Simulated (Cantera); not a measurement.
**Ti(OiPr)4 + NH3 + H2 (titanium nitride, carbide and oxide coatings)**

Input: 1 mol Ti(OiPr)4, 0.21 mol NH3, 3.9 mol H2, held at 45.0 mbar.

Cantera equilibrium calculation (NASA polynomials, part measured and part estimated; ideal gas, pure solids and liquids). Candidate condensed phases: C, C6H6, C7H8, C8H18, H2O, Ti, TiC, TiN, TiO, TiO2, Ti2O3, Ti3O5, Ti4O7; 139 gas species. The feed counts by its element totals alone. Mutual solubility and eutectic melting of coexisting phases are not modelled. TiN, TiC: taken at fixed stoichiometry. Condensed phases not in the tables: Magnéli phases beyond Ti4O7, solid solutions among these carbides, nitrides and lower oxides. The numbers say what is thermodynamically allowed, not how fast it happens.

```
T (K)   x H2   x CO     x N2     x CH4     x H2O      x H    x HCN  n C(graphite)  n Ti4O7(s)  n Ti3O5(s)  n TiC(s)  n TiN(s)
-----  -----  -----  -------  --------  --------  -------  -------  -------------  ----------  ----------  --------  --------
1125   0.884  0.109  0.00511   0.00102  0.000279  1.97e-7  2.06e-6           9.74       0.250           0         0         0
1175   0.885  0.109  0.00511  0.000675  0.000151  5.44e-7  3.77e-6           9.74       0.250           0         0         0
1225   0.881  0.113  0.00508  0.000459   8.81e-5  1.38e-6  6.54e-6           9.66           0       0.333         0         0
1275   0.850  0.147  0.00265  0.000301   6.55e-5  3.20e-6  7.73e-6           8.46           0       0.171     0.391    0.0963
1325   0.816  0.179  0.00470  0.000201   4.73e-5  6.96e-6  1.61e-5           7.00           0           0      1.00         0
1375   0.816  0.179  0.00469  0.000149   3.03e-5  1.46e-5  2.50e-5           7.00           0           0      1.00         0
1425   0.816  0.179  0.00469  0.000113   2.00e-5  2.90e-5  3.74e-5           7.00           0           0      1.00         0
1475   0.816  0.179  0.00468   8.71e-5   1.36e-5  5.52e-5  5.46e-5           7.00           0           0      1.00         0
```
x: gas mole fraction; n: condensed amount in mol.

From 1125 K to 1175 K the condensed part is C(graphite) + Ti4O7(s). At 1225 K the condensed part is C(graphite) + Ti3O5(s). At 1275 K the condensed part is C(graphite) + TiC(s) + TiN(s) + Ti3O5(s). From 1325 K to 1475 K the condensed part is C(graphite) + TiC(s).
